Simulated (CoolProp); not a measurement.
R1234yf at 293.15 K and 0.47 MPa is compressed adiabatically to 2.2 MPa with isentropic efficiency 0.6. Each further row changes one setting.

Computed with CoolProp (reference Helmholtz-energy equation of state, Lemmon 2022).

```csv
case,work (kJ/kg),final temperature (K),final density (kg/m³)
as stated,46.4,363.7,118
efficiency 1,27.9,350.9,137
efficiency 0.65,42.9,361.1,121
```
